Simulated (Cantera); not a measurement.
Input: 1 mol CH₃OH, 0.035 mol NH₃, equilibrated at 0.133 bar.

These are equilibrium values from Cantera (NASA tables, ideal gas, pure condensed phases), not measurements of a reactor. Candidate condensed phases: C, C₆H₆, C₇H₈, C₈H₁₈, H₂O; 136 gas species. Rates play no part.

log p: log10 of the partial pressure in bar; n: condensed amount in mol.

```tsv
T (K)	log p H₂	log p CO	log p H₂O	log p CH₄	log p CO₂	n C(graphite)
750	-1.17	-2.31	-1.51	-1.83	-1.87	0.468
900	-1.06	-1.51	-2.18	-2.62	-2.27	0.197
1050	-1.05	-1.37	-3.17	-3.35	-3.41	0.0141
1200	-1.05	-1.36	[?]	[?]	[?]	[?]
1350	-1.05	-1.36	-4.53	-4.46	-5.14	0
1500	-1.05	-1.36	[?]	[?]	[?]	0
1650	-1.05	-1.36	-5.05	-5.53	-5.87	0
```

Problem. Fill in the missing entries.

Solution. 
- 1200, log p H₂O: -4.00
- 1200, log p CH₄: -3.90
- 1200, log p CO₂: -4.45
- 1200, n C(graphite): 0.000227
- 1500, log p H₂O: -4.89
- 1500, log p CH₄: -4.98
- 1500, log p CO₂: -5.61
